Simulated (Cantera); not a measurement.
Cantera run:

```python
import numpy as np
import cantera as ct

gas_names = """
    C CCL CCL2 CCL3 CCL4 CH CHCL CHCL3 CH2 CH2CL2 CH3 CH3CL CH4 C2 C2CL2 C2CL4 C2CL6 C2H C2HCL
    C2H2,acetylene C2H2,vinylidene C2H3,vinyl C2H4 C2H5 C2H6 C3 C3H3,propargyl C3H4,allene C3H4,propyne
    C3H4,cyclo- C3H5,allyl C3H6,propylene C3H6,cyclo- C3H7,n-propyl C3H7,i-propyl C3H8 C4 C4H2
    C4H4,1,3-cyclo- C4H6,butadiene C4H6,2-butyne C4H6,cyclo- C4H8,1-butene C4H8,cis2-buten
    C4H8,tr2-butene C4H8,isobutene C4H8,cyclo- C4H9,n-butyl C4H9,i-butyl C4H9,s-butyl C4H9,t-butyl
    C4H10,isobutane C4H10,n-butane C5 C5H6,1,3cyclo- C5H8,cyclo- C5H10,1-pentene C5H10,cyclo-
    C5H11,pentyl C5H11,t-pentyl C5H12,n-pentane C5H12,i-pentane CH3C(CH3)2CH3 C6H2 C6H5,phenyl C6H6
    C6H10,cyclo- C6H12,1-hexene C6H12,cyclo- C6H13,n-hexyl C7H7,benzyl C7H8 C7H14,1-heptene
    C7H15,n-heptyl C7H16,n-heptane C8H8,styrene C8H10,ethylbenz C8H16,1-octene C8H17,n-octyl
    C8H18,isooctane C8H18,n-octane C9H19,n-nonyl C10H8,naphthale C10H21,n-decyl C12H9,o-bipheny
    C12H10,bipheny CL CL2 H HCL H2 Si SiC SiC2 SiC4H12 SiCL SiCL2 SiCL3 SiCL4 SiH SiHCL3 SiH2 SiH2CL2
    SiH3 SiH3CL SiH4 Si2 Si2C Si3
""".split()
cond_names = """
    C(gr) C6H6(L) C7H8(L) C8H18(L),n-octa Si(cr) Si(L) SiC(b)
""".split()


def load(file, names, dense=False):
    # The tables refer to 1 bar. Condensed volumes are neglected.
    table = {s.name: s for s in ct.Species.list_from_file(file)}
    out = []
    for n in names:
        d = dict(table[n].input_data)
        d["thermo"] = dict(d["thermo"], **{"reference-pressure": 1e5})
        if dense:
            d["equation-of-state"] = {"model": "constant-volume", "density": "1e6 g/cm^3"}
        out.append(ct.Species.from_dict(d))
    return out


gas = ct.Solution(thermo="ideal-gas", species=load("nasa_gas.yaml", gas_names))
cond = {s.name: ct.Solution(thermo="fixed-stoichiometry", species=[s], name=s.name)
        for s in load("nasa_condensed.yaml", cond_names, dense=True)}
atoms = {
    'CH3SiCl3': {'C': 1, 'H': 3, 'Si': 1, 'CL': 3},
    'C2H2': {'C': 2, 'H': 2},
    'H2': {'H': 2},
}
top_T = {'C(gr)': 4500, 'SiC(b)': 3050}  # K; cautious upper limits of use, not melting points


def equilibrate(T, P, feed):
    n = {}
    for name, mol in feed.items():
        for a, k in atoms[name].items():
            n[a] = n.get(a, 0.0) + k * mol
    gas.TPX = T, P, n
    mass = sum(n.values()) * gas.mean_molecular_weight
    gas.equilibrate("TP")
    valid = [c for c in cond.values() if c.min_temp <= T <= top_T.get(c.name, c.max_temp)]
    mix = ct.Mixture([(gas, mass / gas.mean_molecular_weight)] + [(c, 0.0) for c in valid])
    mix.T, mix.P = T, P
    mix.equilibrate("TP", solver="gibbs", rtol=1e-10, max_steps=50000)
    return mix


results = []
feed = {'CH3SiCl3': 1, 'C2H2': 0.0087, 'H2': 1.3}  # mol
for P in [100, 200, 400, 790, 1600, 3200, 6300, 13000, 25000, 50000, 100000]:
    for T in [1725, 1775, 1825, 1875, 1925, 1975, 2025, 2075, 2125, 2175, 2225, 2275, 2325]:
        mix = equilibrate(T, P, feed)
        results.append((T, P, feed, dict(zip(mix.species_names, mix.species_moles))))

for T, P, feed, n in results:
    print(f"{T:7g} {P:10.4g}  " + (" + ".join(c for c in cond_names if n.get(c, 0) > 1e-12) or "gas only"))
```

It prints:

```
   1725        100  C(gr) + SiC(b)
   1775        100  C(gr) + SiC(b)
   1825        100  C(gr) + SiC(b)
   1875        100  C(gr) + SiC(b)
   1925        100  C(gr) + SiC(b)
   1975        100  C(gr) + SiC(b)
   2025        100  C(gr) + SiC(b)
   2075        100  C(gr) + SiC(b)
   2125        100  C(gr) + SiC(b)
   2175        100  C(gr) + SiC(b)
   2225        100  C(gr) + SiC(b)
   2275        100  C(gr)
   2325        100  C(gr)
   1725        200  C(gr) + SiC(b)
   1775        200  C(gr) + SiC(b)
   1825        200  C(gr) + SiC(b)
   1875        200  C(gr) + SiC(b)
   1925        200  C(gr) + SiC(b)
   1975        200  C(gr) + SiC(b)
   2025        200  C(gr) + SiC(b)
   2075        200  C(gr) + SiC(b)
   2125        200  C(gr) + SiC(b)
   2175        200  C(gr) + SiC(b)
   2225        200  C(gr) + SiC(b)
   2275        200  C(gr) + SiC(b)
   2325        200  C(gr)
   1725        400  C(gr) + SiC(b)
   1775        400  C(gr) + SiC(b)
   1825        400  C(gr) + SiC(b)
   1875        400  C(gr) + SiC(b)
   1925        400  C(gr) + SiC(b)
   1975        400  C(gr) + SiC(b)
   2025        400  C(gr) + SiC(b)
   2075        400  C(gr) + SiC(b)
   2125        400  C(gr) + SiC(b)
   2175        400  C(gr) + SiC(b)
   2225        400  C(gr) + SiC(b)
   2275        400  C(gr) + SiC(b)
   2325        400  C(gr) + SiC(b)
   1725        790  C(gr) + SiC(b)
   1775        790  C(gr) + SiC(b)
   1825        790  C(gr) + SiC(b)
   1875        790  C(gr) + SiC(b)
   1925        790  C(gr) + SiC(b)
   1975        790  C(gr) + SiC(b)
   2025        790  C(gr) + SiC(b)
   2075        790  C(gr) + SiC(b)
   2125        790  C(gr) + SiC(b)
   2175        790  C(gr) + SiC(b)
   2225        790  C(gr) + SiC(b)
   2275        790  C(gr) + SiC(b)
   2325        790  C(gr) + SiC(b)
   1725       1600  C(gr) + SiC(b)
   1775       1600  C(gr) + SiC(b)
   1825       1600  C(gr) + SiC(b)
   1875       1600  C(gr) + SiC(b)
   1925       1600  C(gr) + SiC(b)
   1975       1600  C(gr) + SiC(b)
   2025       1600  C(gr) + SiC(b)
   2075       1600  C(gr) + SiC(b)
   2125       1600  C(gr) + SiC(b)
   2175       1600  C(gr) + SiC(b)
   2225       1600  C(gr) + SiC(b)
   2275       1600  C(gr) + SiC(b)
   2325       1600  C(gr) + SiC(b)
   1725       3200  C(gr) + SiC(b)
   1775       3200  C(gr) + SiC(b)
   1825       3200  C(gr) + SiC(b)
   1875       3200  C(gr) + SiC(b)
   1925       3200  C(gr) + SiC(b)
   1975       3200  C(gr) + SiC(b)
   2025       3200  C(gr) + SiC(b)
   2075       3200  C(gr) + SiC(b)
   2125       3200  C(gr) + SiC(b)
   2175       3200  C(gr) + SiC(b)
   2225       3200  C(gr) + SiC(b)
   2275       3200  C(gr) + SiC(b)
   2325       3200  C(gr) + SiC(b)
   1725       6300  C(gr) + SiC(b)
   1775       6300  C(gr) + SiC(b)
   1825       6300  C(gr) + SiC(b)
   1875       6300  C(gr) + SiC(b)
   1925       6300  C(gr) + SiC(b)
   1975       6300  C(gr) + SiC(b)
   2025       6300  C(gr) + SiC(b)
   2075       6300  C(gr) + SiC(b)
   2125       6300  C(gr) + SiC(b)
   2175       6300  C(gr) + SiC(b)
   2225       6300  C(gr) + SiC(b)
   2275       6300  C(gr) + SiC(b)
   2325       6300  C(gr) + SiC(b)
   1725    1.3e+04  C(gr) + SiC(b)
   1775    1.3e+04  C(gr) + SiC(b)
   1825    1.3e+04  C(gr) + SiC(b)
   1875    1.3e+04  C(gr) + SiC(b)
   1925    1.3e+04  C(gr) + SiC(b)
   1975    1.3e+04  C(gr) + SiC(b)
   2025    1.3e+04  C(gr) + SiC(b)
   2075    1.3e+04  C(gr) + SiC(b)
   2125    1.3e+04  C(gr) + SiC(b)
   2175    1.3e+04  C(gr) + SiC(b)
   2225    1.3e+04  C(gr) + SiC(b)
   2275    1.3e+04  C(gr) + SiC(b)
   2325    1.3e+04  C(gr) + SiC(b)
   1725    2.5e+04  C(gr) + SiC(b)
   1775    2.5e+04  C(gr) + SiC(b)
   1825    2.5e+04  C(gr) + SiC(b)
   1875    2.5e+04  C(gr) + SiC(b)
   1925    2.5e+04  C(gr) + SiC(b)
   1975    2.5e+04  C(gr) + SiC(b)
   2025    2.5e+04  C(gr) + SiC(b)
   2075    2.5e+04  C(gr) + SiC(b)
   2125    2.5e+04  C(gr) + SiC(b)
   2175    2.5e+04  C(gr) + SiC(b)
   2225    2.5e+04  C(gr) + SiC(b)
   2275    2.5e+04  C(gr) + SiC(b)
   2325    2.5e+04  C(gr) + SiC(b)
   1725      5e+04  C(gr) + SiC(b)
   1775      5e+04  C(gr) + SiC(b)
   1825      5e+04  C(gr) + SiC(b)
   1875      5e+04  C(gr) + SiC(b)
   1925      5e+04  C(gr) + SiC(b)
   1975      5e+04  C(gr) + SiC(b)
   2025      5e+04  C(gr) + SiC(b)
   2075      5e+04  C(gr) + SiC(b)
   2125      5e+04  C(gr) + SiC(b)
   2175      5e+04  C(gr) + SiC(b)
   2225      5e+04  C(gr) + SiC(b)
   2275      5e+04  C(gr) + SiC(b)
   2325      5e+04  C(gr) + SiC(b)
   1725      1e+05  C(gr) + SiC(b)
   1775      1e+05  C(gr) + SiC(b)
   1825      1e+05  C(gr) + SiC(b)
   1875      1e+05  C(gr) + SiC(b)
   1925      1e+05  C(gr) + SiC(b)
   1975      1e+05  C(gr) + SiC(b)
   2025      1e+05  C(gr) + SiC(b)
   2075      1e+05  C(gr) + SiC(b)
   2125      1e+05  C(gr) + SiC(b)
   2175      1e+05  C(gr) + SiC(b)
   2225      1e+05  C(gr) + SiC(b)
   2275      1e+05  C(gr) + SiC(b)
   2325      1e+05  C(gr) + SiC(b)
```

Method: chemical equilibrium by Gibbs-energy minimisation in Cantera with the NASA 1993 tables (ideal gas, pure condensed phases). The feed counts by its element totals alone. The tables' values for SiCl3 are old estimates.
